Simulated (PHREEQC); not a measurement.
PHREEQC input (ion-association model, wateq4f.dat):

```
SOLUTION 1
  temp 25
  units mol/kgw
  pH 7 charge
  Cl 0.072
  Sr 0.036
END
```

Output:

```
Initial solution 1.

-----------------------------Solution composition------------------------------

	Elements           Molality       Moles

	Cl                7.200e-02   7.200e-02
	Sr                3.600e-02   3.600e-02

----------------------------Description of solution----------------------------

                                       pH  =   6.967      Charge balance
                                       pe  =   4.000
                        Activity of water  =   0.998
                 Ionic strength (mol/kgw)  =   1.080e-01
                       Mass of water (kg)  =   1.000e+00
                 Total alkalinity (eq/kg)  =   4.187e-18
                       Temperature (°C)  =  25.00
                  Electrical balance (eq)  =  -7.927e-15
 Percent error, 100*(Cat-|An|)/(Cat+|An|)  =  -0.00
                               Iterations  =   4
                                  Total H  = 1.110124e+02
                                  Total O  = 5.550622e+01

----------------------------Distribution of species----------------------------

                                               Log       Log       Log    mole V
   Species          Molality    Activity  Molality  Activity     Gamma  cm³/mol

   H+              1.311e-07   1.078e-07    -6.882    -6.967    -0.085      0.00
   OH-             1.227e-07   9.269e-08    -6.911    -7.033    -0.122     (0)
   H2O             5.551e+01   9.982e-01     1.744    -0.001     0.000     18.07
Cl            7.200e-02
   Cl-             7.200e-02   5.461e-02    -1.143    -1.263    -0.120     (0)
H(0)          1.605e-25
   H2              8.025e-26   8.227e-26   -25.096   -25.085     0.011     (0)
O(0)          0.000e+00
   O2              0.000e+00   0.000e+00   -42.223   -42.212     0.011     (0)
Sr            3.600e-02
   Sr+2            3.600e-02   1.386e-02    -1.444    -1.858    -0.415     (0)
   SrOH+           8.456e-09   6.581e-09    -8.073    -8.182    -0.109     (0)

------------------------------Saturation indices-------------------------------

  Phase               SI** log IAP   log K(298 K,   1 atm)

  H2(g)           -21.93    -25.08   -3.15  H2
  H2O(g)           -1.51     -0.00    1.51  H2O
  O2(g)           -39.32    -42.21   -2.89  O2

**For a gas, SI = log10(fugacity). Fugacity = pressure * phi / 1 atm.
  For ideal gases, phi = 1.
```

Precipitation was switched off in this run. Rows of some solids may be left out of the saturation table. The pe isn't typed and stays at its default of 4, so the indices of metals, sulfur and redox gases mean little.
